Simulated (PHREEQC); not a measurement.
Part of a PHREEQC output (ion-association model, wateq4f.dat) (species under 1e-09 mol/kgw left out):

```
Initial solution 1.

-----------------------------Solution composition------------------------------

	Elements           Molality       Moles

	B                 2.530e-02   2.530e-02
	Cl                6.300e-03   6.300e-03
	Cu(2)             7.900e-03   7.900e-03
	F                 6.320e-02   6.320e-02

----------------------------Description of solution----------------------------

                                       pH  =   2.251      Charge balance
                                       pe  =   4.000
                        Activity of water  =   0.999
                 Ionic strength (mol/kgw)  =   2.989e-02
                       Mass of water (kg)  =   1.000e+00
                 Total alkalinity (eq/kg)  =  -5.370e-02
                       Temperature (°C)  =  25.00
                  Electrical balance (eq)  =  -5.254e-14
 Percent error, 100*(Cat-|An|)/(Cat+|An|)  =  -0.00
                               Iterations  =   9
                                  Total H  = 1.110547e+02
                                  Total O  = 5.553847e+01

----------------------------Distribution of species----------------------------

                                               Log       Log       Log    mole V
   Species          Molality    Activity  Molality  Activity     Gamma  cm³/mol

   H+              6.411e-03   5.605e-03    -2.193    -2.251    -0.058      0.00
   H2O             5.551e+01   9.992e-01     1.744    -0.000     0.000     18.07
B             2.530e-02
   BF4-            1.346e-02   1.126e-02    -1.871    -1.948    -0.077     (0)
   H3BO3           9.942e-03   1.001e-02    -2.003    -2.000     0.003     (0)
   BF3OH-          1.377e-03   1.153e-03    -2.861    -2.938    -0.077     (0)
   BF2(OH)2-       5.234e-04   4.381e-04    -3.281    -3.358    -0.077     (0)
   BF(OH)3-        2.036e-06   1.704e-06    -5.691    -5.768    -0.077     (0)
   H2BO3-          1.228e-09   1.028e-09    -8.911    -8.988    -0.077     (0)
Cl            6.300e-03
   Cl-             6.229e-03   5.264e-03    -2.206    -2.279    -0.073     (0)
   CuCl+           7.106e-05   6.022e-05    -4.148    -4.220    -0.072     (0)
   CuCl2           1.691e-07   1.702e-07    -6.772    -6.769     0.003     (0)
Cu(2)         7.900e-03
   Cu+2            7.790e-03   4.251e-03    -2.108    -2.372    -0.263     (0)
   CuCl+           7.106e-05   6.022e-05    -4.148    -4.220    -0.072     (0)
   CuF+            3.892e-05   3.308e-05    -4.410    -4.480    -0.071     (0)
   CuCl2           1.691e-07   1.702e-07    -6.772    -6.769     0.003     (0)
   CuOH+           8.941e-09   7.578e-09    -8.049    -8.120    -0.072     (0)
F             6.320e-02
   BF4-            1.346e-02   1.126e-02    -1.871    -1.948    -0.077     (0)
   HF              3.570e-03   3.595e-03    -2.447    -2.444     0.003     (0)
   BF3OH-          1.377e-03   1.153e-03    -2.861    -2.938    -0.077     (0)
   BF2(OH)2-       5.234e-04   4.381e-04    -3.281    -3.358    -0.077     (0)
   F-              5.066e-04   4.277e-04    -3.295    -3.369    -0.074     (0)
   CuF+            3.892e-05   3.308e-05    -4.410    -4.480    -0.071     (0)
   H2F2            3.345e-05   3.368e-05    -4.476    -4.473     0.003     (0)
   HF2-            6.988e-06   5.899e-06    -5.156    -5.229    -0.074     (0)
   BF(OH)3-        2.036e-06   1.704e-06    -5.691    -5.768    -0.077     (0)

------------------------------Saturation indices-------------------------------

  Phase               SI** log IAP   log K(298 K,   1 atm)

  Atacamite        -7.61     -0.27    7.34  Cu2(OH)3Cl
  Cu(OH)2          -6.51      2.13    8.64  Cu(OH)2
  CuF2             -8.49     -9.11   -0.62  CuF2
  CuF2:2H2O        -4.56     -9.11   -4.55  CuF2:2H2O
  H2(g)           -12.50    -15.65   -3.15  H2
  H2O(g)           -1.51     -0.00    1.51  H2O
  Melanothallite  -10.66     -6.93    3.73  CuCl2
  O2(g)           -58.18    -61.07   -2.89  O2
  Tenorite         -5.49      2.13    7.62  CuO

**For a gas, SI = log10(fugacity). Fugacity = pressure * phi / 1 atm.
  For ideal gases, phi = 1.
```

Problem. What share of the B does its main species hold, and what mean charge does dissolved B carry?

Solution. BF4- holds 53 % of the B; over all its species the charge per B is -0.61.

No solid was allowed to form. Real BF4- forms and hydrolyses slowly; the run takes it at equilibrium. Rows of some solids may be left out of the saturation table. The pe isn't typed and stays at its default of 4, so the indices of metals, sulfur and redox gases mean little.
